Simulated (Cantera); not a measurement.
Cantera run:

```python
import numpy as np
import cantera as ct

gas_names = """
    CO O3 O2
""".split()
cond_names = """
    Na2CO3(I) Na2CO3(II) Na2CO3(L) Na(cr) Na(L) C(gr)
""".split()


def load(file, names, dense=False):
    # The tables refer to 1 bar. Condensed volumes are neglected.
    table = {s.name: s for s in ct.Species.list_from_file(file)}
    out = []
    for n in names:
        d = dict(table[n].input_data)
        d["thermo"] = dict(d["thermo"], **{"reference-pressure": 1e5})
        if dense:
            d["equation-of-state"] = {"model": "constant-volume", "density": "1e6 g/cm^3"}
        out.append(ct.Species.from_dict(d))
    return out


species = {s.name: s for s in load("nasa_gas.yaml", gas_names) + load("nasa_condensed.yaml", cond_names)}
# Each term lists the table entries of one substance; the one whose range holds T is used.
reactions = {
    '3 Na2CO3 = 3 CO(g) + 2 O3(g) + 6 Na':
        [(-3, ['Na2CO3(I)', 'Na2CO3(II)', 'Na2CO3(L)']), (3, ['CO']), (2, ['O3']), (6, ['Na(cr)', 'Na(L)'])],
    '2 Na2CO3 = 3 O2(g) + 2 C + 4 Na':
        [(-2, ['Na2CO3(I)', 'Na2CO3(II)', 'Na2CO3(L)']), (3, ['O2']), (2, ['C(gr)']), (4, ['Na(cr)', 'Na(L)'])],
}


def pick(names, T):
    return next(species[n] for n in names if species[n].thermo.min_temp <= T <= species[n].thermo.max_temp)


results = []
for label, terms in reactions.items():
    print(label)
    print("     T/K   dH/kJ  dS/(J/K)   dG/kJ   log10 K")
    for T in [848, 898, 948, 998, 1048]:
        used = [(nu, pick(names, T)) for nu, names in terms]
        dH = sum(nu * s.thermo.h(T) for nu, s in used) / 1e6
        dS = sum(nu * s.thermo.s(T) for nu, s in used) / 1e3
        dG = dH - T * dS / 1e3
        logK = -dG * 1e6 / (ct.gas_constant * T * np.log(10))
        results.append((label, T, dH, dS, dG, logK, [s.name for _, s in used]))
        print(f"{T:8g} {dH:8.1f} {dS:8.1f} {dG:8.1f} {logK:8.2f}")
```

It prints:

```
3 Na2CO3 = 3 CO(g) + 2 O3(g) + 6 Na
     T/K   dH/kJ  dS/(J/K)   dG/kJ   log10 K
     848   3316.1    936.1   2522.3  -155.37
     898   3310.7    929.8   2475.7  -144.00
     948   3304.3    923.0   2429.4  -133.85
     998   3297.1    915.6   2383.4  -124.74
    1048   3289.1    907.7   2337.8  -116.52
2 Na2CO3 = 3 O2(g) + 2 C + 4 Na
     T/K   dH/kJ  dS/(J/K)   dG/kJ   log10 K
     848   2243.2    536.7   1788.0  -110.14
     898   2239.9    532.9   1761.3  -102.45
     948   2236.0    528.7   1734.8   -95.58
     998   2231.5    524.1   1708.4   -89.42
    1048   2226.5    519.2   1682.3   -83.85
```

Cantera with NASA thermochemical tables; ideal gases at 1 bar, condensed phases pure. Condensed species are held in their standard states even where they would react or evaporate.
